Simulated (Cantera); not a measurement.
# Reactions in the system Al-C-N-O

Standard-state values (1 bar) from the NASA 1993 polynomials, evaluated with Cantera. Values are per mole of reaction as written; species without (g) are pure solids or liquids, kept so even where they would boil at 1 bar.

3 CO(g) + Al2O3 + 2 N(g) → 3 CO2(g) + 2 AlN

| T (K) | ΔH° (kJ) | ΔS° (J/K) | ΔG° (kJ) | log10 K |
|---|---|---|---|---|
| 300 | -754.6 | -269.1 | -673.9 | 117.33 |
| 1323 | -767.8 | -294.2 | -378.5 | 14.95 |
| 1373 | -768.0 | -294.4 | -363.8 | 13.84 |
| 1423 | -768.2 | -294.5 | -349.1 | 12.81 |
| 1473 | -768.4 | -294.6 | -334.4 | 11.86 |
| 1523 | -768.6 | -294.8 | -319.6 | 10.96 |

3 NO2(g) + 2 Al → 3 NO(g) + Al2O3

```json
[
 {"T (K)": "300", "ΔH° (kJ)": "-1504.5", "ΔS° (J/K)": "-93.8", "ΔG° (kJ)": "-1476.3", "log10 K": "257.04", "condensed phases": "Al(s), Al2O3(s)"},
 {"T (K)": "1323", "ΔH° (kJ)": "-1518.2", "ΔS° (J/K)": "-103.8", "ΔG° (kJ)": "-1380.9", "log10 K": "54.52", "condensed phases": "Al(l), Al2O3(s)"},
 {"T (K)": "1373", "ΔH° (kJ)": "-1517.8", "ΔS° (J/K)": "-103.5", "ΔG° (kJ)": "-1375.7", "log10 K": "52.34", "condensed phases": "Al(l), Al2O3(s)"},
 {"T (K)": "1423", "ΔH° (kJ)": "-1517.5", "ΔS° (J/K)": "-103.3", "ΔG° (kJ)": "-1370.5", "log10 K": "50.31", "condensed phases": "Al(l), Al2O3(s)"},
 {"T (K)": "1473", "ΔH° (kJ)": "-1517.1", "ΔS° (J/K)": "-103.0", "ΔG° (kJ)": "-1365.4", "log10 K": "48.42", "condensed phases": "Al(l), Al2O3(s)"},
 {"T (K)": "1523", "ΔH° (kJ)": "-1516.8", "ΔS° (J/K)": "-102.8", "ΔG° (kJ)": "-1360.2", "log10 K": "46.65", "condensed phases": "Al(l), Al2O3(s)"}
]
```
